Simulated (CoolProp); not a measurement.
The fluid at 293.15 K and 0.153 MPa flows at 18 m/s in a round tube of 2 mm bore and 45 µm roughness, fully developed (64/Re and Nu = 3.66 if laminar; Colebrook and Gnielinski if turbulent). The same conditions are run with several fluids, on thermodynamics alone (safety and materials aside).

Model: reference Helmholtz-energy equation of state of each fluid (propylene: Lemmon 2013; R407C: Lemmon 2003; CHF3 (R23): Penoncello 2003; R410A: Lemmon 2003), in CoolProp. Blends and air are pseudo-pure fits.

```tsv
fluid	Reynolds number	Darcy friction factor	pressure drop (Pa/m)	heat-transfer coefficient (W/(m² K))	mass flow (kg/h)
propylene	11600	0.0539	(withheld)	550	0.550
R407C	16600	(withheld)	23900	620	1.13
CHF3 (R23)	10900	0.0541	19500	(withheld)	0.906
R410A	13200	0.0535	20200	(withheld)	0.948
```

Some entries are withheld; supply them.


- propylene, pressure drop (Pa/m): 11800
- R407C, Darcy friction factor: 0.0530
- CHF3 (R23), heat-transfer coefficient (W/(m² K)): 421
- R410A, heat-transfer coefficient (W/(m² K)): 498

Transport values come from each fluid's own correlations; those of propylene are estimates that may be off by 10 % or more.
